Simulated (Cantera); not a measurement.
A perfectly stirred reactor is fed with CH₄ : CO₂ = 1 : 0.22 (molar parts), at 5.00 bar; it is held at 1923 K, and followed from long to short residence time.

Cantera simulation using GRI-Mech 3.0 (53 species, 325 reactions); the numbers are that mechanism's predictions, not measurements. GRI-Mech 3.0 stops at C3 and has no aromatics, soot or wall deposition, so with more carbon than oxygen in the feed, carbon stays in small species such as C2H2 where larger ones or solid carbon would form.

x: mole fraction; the columns are a selection and need not sum to one.

```csv
τ (s),x CH₄,x CO₂,x H₂O₂,x CH₂CO,x O₂
3.4,0.0243,4.72e-5,<1e-12,2.08e-6,<1e-12
1.4,0.0248,0.000113,<1e-12,2.41e-6,<1e-12
0.61,0.0257,0.000255,<1e-12,3.11e-6,<1e-12
0.26,0.0277,?,<1e-12,?,<1e-12
0.11,?,?,<1e-12,?,<1e-12
0.046,0.0398,0.00262,<1e-12,1.42e-5,2.94e-12
0.019,0.0537,0.00518,<1e-12,2.40e-5,8.99e-12
0.0082,0.0750,0.00980,1.31e-12,3.48e-5,1.99e-11
0.0035,0.109,0.0192,1.94e-12,4.29e-5,3.44e-11
```

### Question
What belongs in the gaps?

### Answer

- 0.26, x CO₂: 0.000576
- 0.26, x CH₂CO: 4.70e-6
- 0.11, x CH₄: 0.0318
- 0.11, x CO₂: 0.00126
- 0.11, x CH₂CO: 8.01e-6
